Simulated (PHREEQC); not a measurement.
Part of a PHREEQC output (ion-association model, wateq4f.dat) (species under 1e-09 mol/kgw left out):

```
Initial solution 1.

-----------------------------Solution composition------------------------------

	Elements           Molality       Moles

	K                 7.500e-04   7.500e-04
	Na                2.277e-02   2.277e-02
	P                 7.840e-03   7.840e-03

----------------------------Description of solution----------------------------

                                       pH  =  11.650      Charge balance
                                       pe  =   4.000
                        Activity of water  =   0.999
                 Ionic strength (mol/kgw)  =   3.606e-02
                       Mass of water (kg)  =   1.000e+00
                 Total alkalinity (eq/kg)  =   1.568e-02
                       Temperature (°C)  =  25.00
                  Electrical balance (eq)  =  -1.071e-11
 Percent error, 100*(Cat-|An|)/(Cat+|An|)  =  -0.00
                               Iterations  =  10
                                  Total H  = 1.110232e+02
                                  Total O  = 5.554294e+01

----------------------------Distribution of species----------------------------

                                               Log       Log       Log    mole V
   Species          Molality    Activity  Molality  Activity     Gamma  cm³/mol

   OH-             5.368e-03   4.470e-03    -2.270    -2.350    -0.079     (0)
   H2O             5.551e+01   9.994e-01     1.744    -0.000     0.000     18.07
K             7.500e-04
   K+              7.462e-04   6.221e-04    -3.127    -3.206    -0.079     (0)
   KHPO4-          3.810e-06   3.225e-06    -5.419    -5.492    -0.072     (0)
Na            2.277e-02
   Na+             2.265e-02   1.907e-02    -1.645    -1.720    -0.075     (0)
   NaHPO4-         1.168e-04   9.883e-05    -3.933    -4.005    -0.072     (0)
P             7.840e-03
   HPO4-2          5.247e-03   2.658e-03    -2.280    -2.575    -0.295     (0)
   PO4-3           2.472e-03   5.354e-04    -2.607    -3.271    -0.664     (0)
   NaHPO4-         1.168e-04   9.883e-05    -3.933    -4.005    -0.072     (0)
   KHPO4-          3.810e-06   3.225e-06    -5.419    -5.492    -0.072     (0)
   H2PO4-          1.132e-07   9.583e-08    -6.946    -7.019    -0.072     (0)

------------------------------Saturation indices-------------------------------

  Phase               SI** log IAP   log K(298 K,   1 atm)

  H2(g)           -31.30    -34.45   -3.15  H2
  H2O(g)           -1.51     -0.00    1.51  H2O
  O2(g)           -20.59    -23.48   -2.89  O2

**For a gas, SI = log10(fugacity). Fugacity = pressure * phi / 1 atm.
  For ideal gases, phi = 1.
```

Problem. What share of the P does its main species hold, and what mean charge does dissolved P carry?

Solution. HPO4-2 holds 67 % of the P; over all its species the charge per P is -2.30.

Precipitation was switched off in this run. H3PO4, which wateq4f.dat lacks, is added to it with the constant of phreeqc.dat. Rows of some solids may be left out of the saturation table. The pe isn't typed and stays at its default of 4, so the indices of metals, sulfur and redox gases mean little.
